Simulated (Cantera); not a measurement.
A counterflow diffusion flame at 1.00 bar, nozzles 20 mm apart: fuel side C₂H₆ = 1 (molar parts) at 575 K, oxidiser side O₂ : N₂ = 0.2 : 0.8 (molar parts) at 623 K, fuel mass flux 0.89 times the oxidiser's; mixture-averaged transport, no radiation.

Detailed kinetics in Cantera: GRI-Mech 3.0 (53 species, 325 reactions). GRI-Mech 3.0 has no aromatics or soot, which form on the fuel side of real flames. The maximum strain rate includes the flame's own expansion and is several times the mean.

x: mole fraction; the columns are a selection and need not sum to one.

| oxidiser flux (kg/m²/s) | max strain (1/s) | mean strain (1/s) | T max (K) | peak x OH | peak x H | peak x NO | peak x CO | peak x C₂H₂ |
|---|---|---|---|---|---|---|---|---|
| 0.25 | (withheld) | 40.2 | 2127 | 0.00851 | 0.00497 | 0.000298 | 0.0655 | 0.0444 |
| 0.33 | (withheld) | 53.0 | 2109 | 0.00849 | 0.00525 | 0.000282 | 0.0651 | 0.0429 |
| 0.43 | (withheld) | 69.1 | 2094 | 0.00847 | 0.00553 | 0.000266 | 0.0649 | 0.0415 |
| 0.56 | (withheld) | 90.0 | 2079 | 0.00844 | 0.00580 | 0.000250 | 0.0647 | 0.0400 |
| 0.73 | (withheld) | 117 | 2065 | 0.00839 | 0.00607 | 0.000233 | 0.0645 | 0.0386 |
| 0.95 | (withheld) | 153 | 2049 | 0.00829 | 0.00631 | 0.000214 | 0.0644 | 0.0370 |
| 1.2 | (withheld) | 193 | 2034 | 0.00816 | 0.00650 | 0.000195 | 0.0644 | 0.0355 |
| 1.6 | (withheld) | 257 | 2014 | 0.00794 | 0.00669 | 0.000170 | 0.0646 | 0.0334 |
| 2.1 | (withheld) | 337 | 1992 | 0.00763 | 0.00679 | 0.000144 | 0.0650 | 0.0311 |
| 2.8 | (withheld) | 450 | 1967 | 0.00725 | 0.00682 | 0.000117 | 0.0659 | 0.0284 |

Question: Some entries are withheld; supply them.

Answer: 
- 0.25, max strain (1/s): 226
- 0.33, max strain (1/s): 291
- 0.43, max strain (1/s): 371
- 0.56, max strain (1/s): 472
- 0.73, max strain (1/s): 602
- 0.95, max strain (1/s): 765
- 1.2, max strain (1/s): 946
- 1.6, max strain (1/s): 1230
- 2.1, max strain (1/s): 1570
- 2.8, max strain (1/s): 2030
